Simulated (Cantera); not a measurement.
A perfectly stirred reactor is fed with CH4 : C2H6 : O2 : N2 : CO2 = 1 : 0.48 : 5.66 : 21.3 : 1.5 (molar parts), equivalence ratio 0.65, at 4580 Torr; it is adiabatic with a 475 K inlet, and is followed from long to short residence time, starting on the burning branch (τ in s: 0.033, 0.014, 0.0059, 0.0025, 0.0011, 0.00045, 0.00019, 8e-05, 3.4e-05, 1.4e-05, 6.1e-06).

Model: GRI-Mech 3.0 (53 species, 325 reactions), integrated in Cantera.

x: mole fraction; the columns are a selection and need not sum to one.

```csv
τ (s),T (K),x CH4,x C2H6,x O2,x H2O2,x CH3,x CH2O
0.033,1807,6.70e-6,6.84e-7,0.0656,1.39e-7,1.76e-6,[?]
0.014,1804,1.21e-5,1.32e-6,0.0657,1.94e-7,3.18e-6,[?]
0.0059,1799,2.18e-5,2.50e-6,0.0659,2.78e-7,5.62e-6,[?]
0.0025,1791,3.92e-5,4.68e-6,0.0663,3.98e-7,9.83e-6,[?]
0.0011,1777,7.04e-5,8.59e-6,0.0670,5.60e-7,1.70e-5,[?]
0.00045,1751,0.000142,1.74e-5,0.0686,8.11e-7,3.22e-5,[?]
0.00019,1700,0.000343,4.13e-5,0.0721,1.21e-6,6.85e-5,[?]
8.0e-5,475,0.0334,0.0160,0.189,<1e-12,<1e-12,<1e-12
3.4e-5,475,0.0334,0.0160,0.189,<1e-12,<1e-12,<1e-12
1.4e-5,475,0.0334,0.0160,0.189,<1e-12,<1e-12,<1e-12
6.1e-6,475,0.0334,0.0160,0.189,<1e-12,<1e-12,<1e-12
```

Q: Fill in the missing entries.

A: 
- 0.033, x CH2O: 9.74e-7
- 0.014, x CH2O: 1.82e-6
- 0.0059, x CH2O: 3.39e-6
- 0.0025, x CH2O: 6.35e-6
- 0.0011, x CH2O: 1.18e-5
- 0.00045, x CH2O: 2.47e-5
- 0.00019, x CH2O: 5.82e-5
